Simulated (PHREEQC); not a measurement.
Predominance of Mn at 25 °C: total Mn 0.0009 mol/kgw, in an inert sodium salt; pH is set by adding NaOH or an inert acid, and the ionic strength runs from 0.014 to 0.15 mol/kgw over the map. No CO2 enters from the air. The second axis is pe, inside the stability field of water, with full redox equilibrium. Only these solids could form: Pyrochroite, Pyrolusite, Manganite, Hausmannite, Bixbyite.  Each point names the form that holds most of the Mn.

All values are PHREEQC results (ion-association model, wateq4f.dat), not measurements.

At pe = 11, how does the predominant form change with pH (grid from 1 to 9, step 1)?

Mn+2 at pH 1 to 5; Pyrolusite (solid) at pH 6 to 9.

At pe = 4, how does the predominant form change with pH (grid from 1 to 13, step 1)?

Mn+2 at pH 1 to 7; Hausmannite (solid) at pH 8 to 10; Bixbyite (solid) at pH 11 to 12; Pyrolusite (solid) at pH 13.

Phases and species missing from the database can't appear, and slow reactions may keep a real system off this map.
